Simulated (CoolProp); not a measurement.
A single-stage vapour-compression cycle with the fluid: evaporating at 208.15 K (dew point), condensing at 249.15 K (bubble point), superheat 2 K, subcooling 2 K, compressor efficiency 0.7, no pressure losses. The same conditions are run with several fluids, on thermodynamics alone (safety and materials aside).

Values from CoolProp's reference Helmholtz-energy equation of state of each fluid (R1123: Akasaka 2020; R407C: Lemmon 2003; nitrous oxide: Lemmon 2006; R143a: Lemmon and Jacobsen 2000; dimethyl ether: Wu 2011; R404A: Lemmon 2003). Blends and air are pseudo-pure fits.

| fluid | cooling COP | pressure ratio | discharge temperature (K) | refrigerating effect (kJ/kg) | volumetric capacity (kJ/m³) |
|---|---|---|---|---|---|
| R1123 | 3.00 | 6.01 | 294.0 | 178 | 718 |
| R407C | … | … | 322.0 | 210 | 210 |
| nitrous oxide | … | 4.62 | 331.2 | 277 | 2550 |
| R143a | 3.04 | 6.76 | 288.7 | … | 373 |
| dimethyl ether | 3.10 | 8.89 | 314.5 | 425 | 133 |
| R404A | 2.95 | 7.43 | 286.5 | 165 | 334 |

Question: What belongs in the gaps?

Answer: 
- R407C, cooling COP: 2.51
- R407C, pressure ratio: 12.0
- nitrous oxide, cooling COP: 2.85
- R143a, refrigerating effect (kJ/kg): 188
